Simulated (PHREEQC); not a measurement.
Part of a PHREEQC output (ion-association model, wateq4f.dat) (species under 1e-09 mol/kgw left out):

```
Initial solution 1.

-----------------------------Solution composition------------------------------

	Elements           Molality       Moles

	C(4)              3.600e-04   3.600e-04
	Cl                4.000e-02   4.000e-02
	K                 6.800e-03   6.800e-03
	Na                4.072e-02   4.072e-02
	P                 6.800e-03   6.800e-03

----------------------------Description of solution----------------------------

                                       pH  =   5.932      Charge balance
                                       pe  =   4.000
                        Activity of water  =   0.998
                 Ionic strength (mol/kgw)  =   4.808e-02
                       Mass of water (kg)  =   1.000e+00
                 Total alkalinity (eq/kg)  =   7.200e-04
                       Total CO2 (mol/kg)  =   3.600e-04
                       Temperature (°C)  =  25.00
                  Electrical balance (eq)  =  -3.429e-11
 Percent error, 100*(Cat-|An|)/(Cat+|An|)  =  -0.00
                               Iterations  =   7
                                  Total H  = 1.110255e+02
                                  Total O  = 5.553425e+01

----------------------------Distribution of species----------------------------

                                               Log       Log       Log    mole V
   Species          Molality    Activity  Molality  Activity     Gamma  cm³/mol

   H+              1.368e-06   1.170e-06    -5.864    -5.932    -0.068      0.00
   OH-             1.049e-08   8.543e-09    -7.979    -8.068    -0.089     (0)
   H2O             5.551e+01   9.984e-01     1.744    -0.001     0.000     18.07
C(4)          3.600e-04
   CO2             2.450e-04   2.478e-04    -3.611    -3.606     0.005     (0)
   HCO3-           1.132e-04   9.404e-05    -3.946    -4.027    -0.081     (0)
   NaHCO3          1.757e-06   1.777e-06    -5.755    -5.750     0.005     (0)
   CO3-2           7.914e-09   3.770e-09    -8.102    -8.424    -0.322     (0)
   NaCO3-          2.839e-09   2.359e-09    -8.547    -8.627    -0.081     (0)
Cl            4.000e-02
   Cl-             4.000e-02   3.262e-02    -1.398    -1.487    -0.089     (0)
K             6.800e-03
   K+              6.796e-03   5.542e-03    -2.168    -2.256    -0.089     (0)
   KHPO4-          3.551e-06   2.950e-06    -5.450    -5.530    -0.081     (0)
Na            4.072e-02
   Na+             4.070e-02   3.360e-02    -1.390    -1.474    -0.083     (0)
   NaHPO4-         2.153e-05   1.789e-05    -4.667    -4.747    -0.081     (0)
   NaHCO3          1.757e-06   1.777e-06    -5.755    -5.750     0.005     (0)
   NaCO3-          2.839e-09   2.359e-09    -8.547    -8.627    -0.081     (0)
P             6.800e-03
   H2PO4-          6.192e-03   5.144e-03    -2.208    -2.289    -0.081     (0)
   HPO4-2          5.822e-04   2.730e-04    -3.235    -3.564    -0.329     (0)
   NaHPO4-         2.153e-05   1.789e-05    -4.667    -4.747    -0.081     (0)
   KHPO4-          3.551e-06   2.950e-06    -5.450    -5.530    -0.081     (0)
   H3PO4           8.763e-07   8.860e-07    -6.057    -6.053     0.005     (0)

------------------------------Saturation indices-------------------------------

  Phase               SI** log IAP   log K(298 K,   1 atm)

  CO2(g)           -2.14     -3.61   -1.47  CO2
  H2(g)           -19.86    -23.01   -3.15  H2
  H2O(g)           -1.51     -0.00    1.51  H2O
  Halite           -4.54     -2.96    1.58  NaCl
  Nahcolite        -4.95     -5.50   -0.55  NaHCO3
  Natron          -10.07    -11.38   -1.31  Na2CO3:10H2O
  O2(g)           -43.46    -46.35   -2.89  O2
  Thermonatrite   -11.50    -11.37    0.12  Na2CO3:H2O
  Trona           -16.08    -16.87   -0.80  NaHCO3:Na2CO3:2H2O

**For a gas, SI = log10(fugacity). Fugacity = pressure * phi / 1 atm.
  For ideal gases, phi = 1.
```

What share of the P does its main species hold, and what mean charge does dissolved P carry?

H2PO4- holds 91 % of the P; over all its species the charge per P is -1.09.

No solid was allowed to form. H3PO4, which wateq4f.dat lacks, is added to it with the constant of phreeqc.dat. Rows of some solids may be left out of the saturation table. The pe isn't typed and stays at its default of 4, so the indices of metals, sulfur and redox gases mean little.
